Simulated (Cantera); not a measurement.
Source: NASA polynomial tables (part measured, part estimated), evaluated in Cantera. Values are per mole of reaction as written; species without (g) are pure solids or liquids, kept so even where they would boil at 1 bar. VO: taken at fixed stoichiometry.

4 V₂O₃ → 2 V + 3 V₂O₄

```json
[
 {"T (K)": "300", "ΔH° (kJ)": "593.5", "ΔS° (J/K)": "-24.4", "ΔG° (kJ)": "600.9", "log10 K": "-104.61", "condensed phases": "V₂O₃(s), V(s), V₂O₄(s)"},
 {"T (K)": "1175", "ΔH° (kJ)": "…", "ΔS° (J/K)": "…", "ΔG° (kJ)": "…", "log10 K": "…", "condensed phases": "V₂O₃(s), V(s), V₂O₄(s)"},
 {"T (K)": "1325", "ΔH° (kJ)": "…", "ΔS° (J/K)": "…", "ΔG° (kJ)": "…", "log10 K": "…", "condensed phases": "V₂O₃(s), V(s), V₂O₄(s)"},
 {"T (K)": "1475", "ΔH° (kJ)": "605.3", "ΔS° (J/K)": "35.2", "ΔG° (kJ)": "553.4", "log10 K": "-19.60", "condensed phases": "V₂O₃(s), V(s), V₂O₄(s)"},
 {"T (K)": "1625", "ΔH° (kJ)": "…", "ΔS° (J/K)": "…", "ΔG° (kJ)": "…", "log10 K": "…", "condensed phases": "V₂O₃(s), V(s), V₂O₄(s)"},
 {"T (K)": "1775", "ΔH° (kJ)": "…", "ΔS° (J/K)": "…", "ΔG° (kJ)": "…", "log10 K": "…", "condensed phases": "V₂O₃(s), V(s), V₂O₄(s)"},
 {"T (K)": "1925", "ΔH° (kJ)": "935.6", "ΔS° (J/K)": "216.2", "ΔG° (kJ)": "519.4", "log10 K": "-14.09", "condensed phases": "V₂O₃(s), V(s), V₂O₄(l)"},
 {"T (K)": "2075", "ΔH° (kJ)": "942.2", "ΔS° (J/K)": "219.5", "ΔG° (kJ)": "486.7", "log10 K": "-12.25", "condensed phases": "V₂O₃(s), V(s), V₂O₄(l)"}
]
```

Q: Complete the blanks.

A: 
- 1175, ΔH° (kJ): 611.5
- 1175, ΔS° (J/K): 39.8
- 1175, ΔG° (kJ): 564.7
- 1175, log10 K: -25.10
- 1325, ΔH° (kJ): 608.8
- 1325, ΔS° (J/K): 37.7
- 1325, ΔG° (kJ): 558.9
- 1325, log10 K: -22.03
- 1625, ΔH° (kJ): 600.7
- 1625, ΔS° (J/K): 32.2
- 1625, ΔG° (kJ): 548.4
- 1625, log10 K: -17.63
- 1775, ΔH° (kJ): 595.1
- 1775, ΔS° (J/K): 28.9
- 1775, ΔG° (kJ): 543.8
- 1775, log10 K: -16.00
